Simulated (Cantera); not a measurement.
Source: NASA polynomial tables (part measured, part estimated), evaluated in Cantera. Values are per mole of reaction as written; species without (g) are pure solids or liquids, kept so even where they would boil at 1 bar.

6 OH(g) + 7 Hg(g) + N2O(g) ⇌ 7 HgO + 2 NH3(g), with ΔH° = -1474.7 kJ and ΔS° = -1669.6 J/K at 300 K.

Task: How far is the shortcut ΔG° ≈ ΔH°(300 K) − T·ΔS°(300 K) from the full temperature-dependent value at 425, 475, 525, 575, 625, 675, 725, 775, 825, 875 K?

Result: 
```tsv
T (K)	shortcut (kJ)	full (kJ)	difference (kJ)	difference in log10 K
425	-765.1	-765.8	0.7	-0.09
475	-681.6	-683.1	1.5	-0.17
525	-598.1	-600.8	2.7	-0.27
575	-514.7	-518.9	4.2	-0.39
625	-431.2	-437.4	6.2	-0.52
675	-347.7	-356.3	8.6	-0.67
725	-264.2	-275.6	11.4	-0.82
775	-180.7	-195.4	14.6	-0.99
825	-97.2	-115.5	18.2	-1.16
875	-13.8	-36.0	22.3	-1.33
```
The shortcut ignores the heat-capacity change of the reaction.
